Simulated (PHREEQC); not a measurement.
PHREEQC input (ion-association model, wateq4f.dat):

```
SOLUTION 1
  temp 25
  units mol/kgw
  pH 7 charge
  K 0.6107
  Si 0.0006
  Na 0.0012
  C(4) 0.00035
END
```

Output (species under 1e-12 mol/kgw left out):

```
Initial solution 1.

-----------------------------Solution composition------------------------------

	Elements           Molality       Moles

	C(4)              3.500e-04   3.500e-04
	K                 6.107e-01   6.107e-01
	Na                1.200e-03   1.200e-03
	Si                6.000e-04   6.000e-04

----------------------------Description of solution----------------------------

                                       pH  =  13.584      Charge balance
                                       pe  =   4.000
                        Activity of water  =   0.979
                 Ionic strength (mol/kgw)  =   6.128e-01
                       Mass of water (kg)  =   1.000e+00
                 Total alkalinity (eq/kg)  =   6.119e-01
                       Total CO2 (mol/kg)  =   3.500e-04
                       Temperature (°C)  =  25.00
                  Electrical balance (eq)  =   3.331e-16
 Percent error, 100*(Cat-|An|)/(Cat+|An|)  =   0.00
                               Iterations  =  12
                                  Total H  = 1.116238e+02
                                  Total O  = 5.611974e+01

----------------------------Distribution of species----------------------------

                                               Log       Log       Log    mole V
   Species          Molality    Activity  Molality  Activity     Gamma  cm³/mol

   OH-             6.101e-01   3.761e-01    -0.215    -0.425    -0.210     (0)
   H2O             5.551e+01   9.792e-01     1.744    -0.009     0.000     18.07
C(4)          3.500e-04
   CO3-2           3.482e-04   7.469e-05    -3.458    -4.127    -0.669     (0)
   NaCO3-          1.730e-06   1.177e-06    -5.762    -5.929    -0.167     (0)
   HCO3-           6.100e-08   4.151e-08    -7.215    -7.382    -0.167     (0)
   NaHCO3          1.716e-11   1.976e-11   -10.765   -10.704     0.061     (0)
K             6.107e-01
   K+              6.107e-01   3.845e-01    -0.214    -0.415    -0.201     (0)
Na            1.200e-03
   Na+             1.198e-03   8.466e-04    -2.921    -3.072    -0.151     (0)
   NaCO3-          1.730e-06   1.177e-06    -5.762    -5.929    -0.167     (0)
   NaHCO3          1.716e-11   1.976e-11   -10.765   -10.704     0.061     (0)
Si            6.000e-04
   H2SiO4-2        5.313e-04   1.140e-04    -3.275    -3.943    -0.669     (0)
   H3SiO4-         6.870e-05   4.367e-05    -4.163    -4.360    -0.197     (0)
   H4SiO4          6.704e-09   7.720e-09    -8.174    -8.112     0.061     (0)

------------------------------Saturation indices-------------------------------

  Phase               SI** log IAP   log K(298 K,   1 atm)

  Chalcedony       -4.54     -8.09   -3.55  SiO2
  CO2(g)          -13.14    -14.60   -1.47  CO2
  Cristobalite     -4.51     -8.09   -3.59  SiO2
  H2(g)           -35.17    -38.32   -3.15  H2
  H2O(g)           -1.52     -0.01    1.51  H2O
  Nahcolite        -9.91    -10.45   -0.55  NaHCO3
  Natron           -9.05    -10.36   -1.31  Na2CO3:10H2O
  O2(g)           -12.87    -15.76   -2.89  O2
  Quartz           -4.11     -8.09   -3.98  SiO2
  Silicagel        -5.08     -8.09   -3.02  SiO2
  SiO2(a)          -5.38     -8.09   -2.71  SiO2
  Thermonatrite   -10.41    -10.28    0.12  Na2CO3:H2O
  Trona           -19.95    -20.74   -0.80  NaHCO3:Na2CO3:2H2O

**For a gas, SI = log10(fugacity). Fugacity = pressure * phi / 1 atm.
  For ideal gases, phi = 1.
```

Precipitation was switched off in this run. Rows of some solids may be left out of the saturation table. The pe isn't typed and stays at its default of 4, so the indices of metals, sulfur and redox gases mean little.
